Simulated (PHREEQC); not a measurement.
Part of a PHREEQC output (ion-association model, phreeqc.dat) (species under 1e-09 mol/kgw left out):

```
Initial solution 1.

-----------------------------Solution composition------------------------------

	Elements           Molality       Moles

	Al                2.727e-06   2.727e-06
	Ca                1.826e-03   1.826e-03
	Cl                3.738e-03   3.738e-03  Charge balance
	K                 5.223e-05   5.223e-05
	Mg                3.986e-03   3.986e-03
	Na                4.311e-03   4.311e-03
	O(0)              5.206e-04   5.206e-04
	S(6)              6.857e-03   6.857e-03
	Si                2.133e-05   2.133e-05

----------------------------Description of solution----------------------------

                                       pH  =   2.990
                                       pe  =  11.500
    Specific Conductance (µS/cm,  20°C)  = 1685
                        Density (g/cm³)  =   0.99920
                               Volume (L)  =   1.00188
                        Activity of water  =   1.000
                 Ionic strength (mol/kgw)  =   2.378e-02
                       Mass of water (kg)  =   1.000e+00
                 Total alkalinity (eq/kg)  =  -1.457e-03
                       Temperature (°C)  =  20.00
                  Electrical balance (eq)  =  -2.168e-16
 Percent error, 100*(Cat-|An|)/(Cat+|An|)  =  -0.00
                               Iterations  =   9
                                  Total H  = 1.110140e+02
                                  Total O  = 5.553425e+01

---------------------------------Redox couples---------------------------------

	Redox couple             pe  Eh (volts)

	O(-2)/O(0)          18.0558      1.0502

----------------------------Distribution of species----------------------------

                                               Log       Log       Log    mole V
   Species          Molality    Activity  Molality  Activity     Gamma  cm³/mol

   H+              1.158e-03   1.023e-03    -2.936    -2.990    -0.054      0.00
   H2O             5.551e+01   9.996e-01     1.744    -0.000     0.000     18.05
Al            2.727e-06
   AlSO4+          1.949e-06   1.684e-06    -5.710    -5.774    -0.064     (0)
   Al+3            6.031e-07   1.985e-07    -6.220    -6.702    -0.483    -41.31
   Al(SO4)2-       1.724e-07   1.489e-07    -6.763    -6.827    -0.064     (0)
   AlOH+2          2.438e-09   1.387e-09    -8.613    -8.858    -0.245    -27.25
Ca            1.826e-03
   Ca+2            1.427e-03   8.116e-04    -2.846    -3.091    -0.245    -17.86
   CaSO4           3.958e-04   3.979e-04    -3.403    -3.400     0.002      7.30
   CaHSO4+         2.895e-06   2.499e-06    -5.538    -5.602    -0.064     (0)
Cl            3.738e-03
   Cl-             3.738e-03   3.215e-03    -2.427    -2.493    -0.066     18.02
K             5.223e-05
   K+              5.129e-05   4.407e-05    -4.290    -4.356    -0.066      8.94
   KSO4-           9.346e-07   8.116e-07    -6.029    -6.091    -0.061     34.07
Mg            3.986e-03
   Mg+2            2.980e-03   1.717e-03    -2.526    -2.765    -0.239    -21.30
   MgSO4           1.006e-03   1.012e-03    -2.997    -2.995     0.002      5.63
Na            4.311e-03
   Na+             4.252e-03   3.680e-03    -2.371    -2.434    -0.063     -1.58
   NaSO4-          5.891e-05   5.116e-05    -4.230    -4.291    -0.061     14.92
O(0)          5.206e-04
   O2              2.603e-04   2.617e-04    -3.585    -3.582     0.002     29.98
S(6)          6.857e-03
   SO4-2           5.094e-03   2.864e-03    -2.293    -2.543    -0.250     14.24
   MgSO4           1.006e-03   1.012e-03    -2.997    -2.995     0.002      5.63
   CaSO4           3.958e-04   3.979e-04    -3.403    -3.400     0.002      7.30
   HSO4-           2.967e-04   2.561e-04    -3.528    -3.592    -0.064     40.02
   NaSO4-          5.891e-05   5.116e-05    -4.230    -4.291    -0.061     14.92
   CaHSO4+         2.895e-06   2.499e-06    -5.538    -5.602    -0.064     (0)
   AlSO4+          1.949e-06   1.684e-06    -5.710    -5.774    -0.064     (0)
   KSO4-           9.346e-07   8.116e-07    -6.029    -6.091    -0.061     34.07
   Al(SO4)2-       1.724e-07   1.489e-07    -6.763    -6.827    -0.064     (0)
Si            2.133e-05
   H4SiO4          2.133e-05   2.144e-05    -4.671    -4.669     0.002     52.53

------------------------------Saturation indices-------------------------------

  Phase               SI** log IAP   log K(293 K,   1 atm)

  Al(OH)3(a)       -8.86      2.27   11.13  Al(OH)3
  Alunite         -10.84    -11.61   -0.77  KAl3(SO4)2(OH)6
  Anorthite       -28.44    -48.30  -19.86  CaAl2Si2O8
  Ca-Montmorillonite -19.66    -65.42  -45.76  Ca0.165Al2.33Si3.67O10(OH)2
  Chalcedony       -1.06     -4.67   -3.61  SiO2
  Chlorite(14A)   -63.67      6.60   70.27  Mg5Al2Si3O10(OH)8
  Chrysotile      -32.52      0.31   32.83  Mg3Si2O5(OH)4
  Gibbsite         -6.13      2.27    8.40  Al(OH)3
  Gypsum           -1.05     -5.63   -4.58  CaSO4:2H2O
  H2(g)           -29.02    -32.11   -3.09  H2
  H2O(g)           -1.63     -0.00    1.63  H2O
  Halite           -6.49     -4.93    1.57  NaCl
  Illite          -23.54    -64.49  -40.95  K0.6Mg0.25Al2.3Si3.5O10(OH)2
  K-mica          -22.01     -8.57   13.45  KAl3Si3O10(OH)2
  Kaolinite       -12.68     -4.80    7.88  Al2Si2O5(OH)4
  O2(g)            -0.73     -3.58   -2.85  O2
  Quartz           -0.61     -4.67   -4.06  SiO2
  Sepiolite       -23.47     -7.58   15.89  Mg2Si3O7.5OH:3H2O
  Sepiolite(d)    -26.24     -7.58   18.66  Mg2Si3O7.5OH:3H2O
  SiO2(a)          -1.91     -4.67   -2.75  SiO2
  Sylvite          -7.72     -6.85    0.87  KCl
  Talc            -31.01     -9.03   21.98  Mg3Si4O10(OH)2

**For a gas, SI = log10(fugacity). Fugacity = pressure * phi / 1 atm.
  For ideal gases, phi = 1.
```

Question: What share of the Mg does its main species hold, and what mean charge does dissolved Mg carry?

Answer: Mg+2 holds 75 % of the Mg; over all its species the charge per Mg is 1.50.

Precipitation was switched off in this run. Species that the database lacks are ignored. Rows of some solids may be left out of the saturation table.
